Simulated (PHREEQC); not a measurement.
NaOH is added in steps, without added water, to 1 kg of water holding 1.2 mmol/kgw NH4HF2, 0.24 mmol/kgw (NH4)2SiF6, 0.062 mmol/kgw H3PO4 and 100 mmol/kgw HCl, at 25 °C. Oxygen is held at 0.21 atm. CO2 from the air is kept out. Solids allowed: SiO2(a), Halite. Others were left out.

Base run: PHREEQC, ion-association model, wateq4f.dat. Each further column changes one thing. The table gives H3SiO4- (mol/kgw).

```
NaOH added (mol)      base  temperature from 25 to 80 °C  temperature from 25 to 10 °C  HCl left out  no solid may form
----------------  --------  ----------------------------  ----------------------------  ------------  -----------------
0                 5.12e-13                      2.42e-12                           ___           ___           5.12e-13
0.0075            5.46e-13                      2.62e-12                      1.71e-13      0.000229           5.46e-13
0.015             5.85e-13                      2.85e-12                      1.77e-13      0.000219           5.85e-13
0.03              6.81e-13                      3.48e-12                      1.90e-13      0.000194           6.81e-13
0.0375            7.41e-13                      3.90e-12                      1.98e-13      0.000183           7.41e-13
0.045             8.12e-13                      4.45e-12                      2.05e-13           ___           8.12e-13
0.0525            8.99e-13                      5.18e-12                      2.13e-13      0.000164           8.99e-13
0.0675            1.14e-12                      7.69e-12                      2.29e-13           ___           1.14e-12
0.075             1.33e-12                      1.02e-11                      2.35e-13           ___           1.33e-12
0.0825            1.61e-12                      1.49e-11                      2.37e-13      0.000134           1.61e-12
0.09              2.13e-12                      2.79e-11                      2.42e-13      0.000128           2.13e-12
0.105             0.000220                      0.000165                      0.000228      0.000117           0.000220
0.1125            0.000219                      0.000218                           ___      0.000112           0.000219
0.12              0.000205                      0.000214                           ___      0.000108           0.000205
```

Q: Complete the blanks.

A: 
- 0, temperature from 25 to 10 °C: 1.65e-13
- 0, HCl left out: 3.08e-11
- 0.045, HCl left out: 0.000173
- 0.0675, HCl left out: 0.000148
- 0.075, HCl left out: 0.000140
- 0.1125, temperature from 25 to 10 °C: 0.000217
- 0.12, temperature from 25 to 10 °C: 0.000200

H3PO4, which wateq4f.dat lacks, is added to it with the constant of phreeqc.dat. SiF6-2 is the database's only silicon fluoride. At this temperature some constants are extrapolated from 25 °C, and those without enthalpy data are left unchanged. Solids allowed in the column 'HCl left out': SiO2(a).
